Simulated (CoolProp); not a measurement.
The fluid at 469.16 K and 1.14 MPa is throttled through a valve to 0.763 MPa with no heat exchange. The same conditions are run with several fluids, on thermodynamics alone (safety and materials aside).

Computed with CoolProp (reference Helmholtz-energy equation of state of each fluid (isopentane: Lemmon 2006; trans-2-butene: Lemmon 2005; R113: Marx 1992; hydrogen sulfide: Lemmon 2006)).

```json
[
 {"fluid": "isopentane", "temperature change (K)": "-3.1", "final density (kg/m³)": "15.4"},
 {"fluid": "trans-2-butene", "temperature change (K)": "-2.8", "final density (kg/m³)": "11.6"},
 {"fluid": "R113", "temperature change (K)": "-4.5", "final density (kg/m³)": "40.9"},
 {"fluid": "hydrogen sulfide", "temperature change (K)": "-2.4", "final density (kg/m³)": "6.79"}
]
```
